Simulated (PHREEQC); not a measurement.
Part of a PHREEQC output (ion-association model, phreeqc.dat) (species under 1e-09 mol/kgw left out):

```
Initial solution 1.

-----------------------------Solution composition------------------------------

	Elements           Molality       Moles

	Mg                5.800e-02   5.800e-02
	Na                5.800e-03   5.800e-03
	S(6)              6.090e-02   6.090e-02

----------------------------Description of solution----------------------------

                                       pH  =   6.882      Charge balance
                                       pe  =   4.000
    Specific Conductance (µS/cm,  20°C)  = 5356
                        Density (g/cm³)  =   1.00558
                               Volume (L)  =   1.00181
                        Activity of water  =   0.998
                 Ionic strength (mol/kgw)  =   1.318e-01
                       Mass of water (kg)  =   1.000e+00
                 Total alkalinity (eq/kg)  =   5.456e-17
                       Temperature (°C)  =  20.00
                  Electrical balance (eq)  =   7.220e-13
 Percent error, 100*(Cat-|An|)/(Cat+|An|)  =   0.00
                               Iterations  =   7
                                  Total H  = 1.110124e+02
                                  Total O  = 5.574982e+01

----------------------------Distribution of species----------------------------

                                               Log       Log       Log    mole V
   Species          Molality    Activity  Molality  Activity     Gamma  cm³/mol

   H+              1.609e-07   1.312e-07    -6.793    -6.882    -0.089      0.00
   OH-             7.021e-08   5.209e-08    -7.154    -7.283    -0.130     -3.89
   H2O             5.551e+01   9.983e-01     1.744    -0.001     0.000     18.05
Mg            5.800e-02
   Mg+2            3.094e-02   1.183e-02    -1.510    -1.927    -0.418    -20.90
   MgSO4           2.706e-02   2.790e-02    -1.568    -1.554     0.013      5.63
   MgOH+           2.620e-07   2.064e-07    -6.582    -6.685    -0.104     (0)
Na            5.800e-03
   Na+             5.495e-03   4.238e-03    -2.260    -2.373    -0.113     -1.30
   NaSO4-          3.052e-04   2.359e-04    -3.515    -3.627    -0.112     16.83
S(6)          6.090e-02
   SO4-2           3.353e-02   1.147e-02    -1.475    -1.940    -0.466     14.99
   MgSO4           2.706e-02   2.790e-02    -1.568    -1.554     0.013      5.63
   NaSO4-          3.052e-04   2.359e-04    -3.515    -3.627    -0.112     16.83
   HSO4-           1.713e-07   1.315e-07    -6.766    -6.881    -0.115     40.20

------------------------------Saturation indices-------------------------------

  Phase               SI** log IAP   log K(293 K,   1 atm)

  H2(g)           -21.80    -24.89   -3.09  H2
  H2O(g)           -1.63     -0.00    1.63  H2O
  O2(g)           -41.38    -44.24   -2.85  O2

**For a gas, SI = log10(fugacity). Fugacity = pressure * phi / 1 atm.
  For ideal gases, phi = 1.
```

What share of the S does its main species hold, and what mean charge does dissolved S carry?

SO4-2 holds 55 % of the S; over all its species the charge per S is -1.11.

No solid was allowed to form. Rows of some solids may be left out of the saturation table. The pe isn't typed and stays at its default of 4, so the indices of metals, sulfur and redox gases mean little.
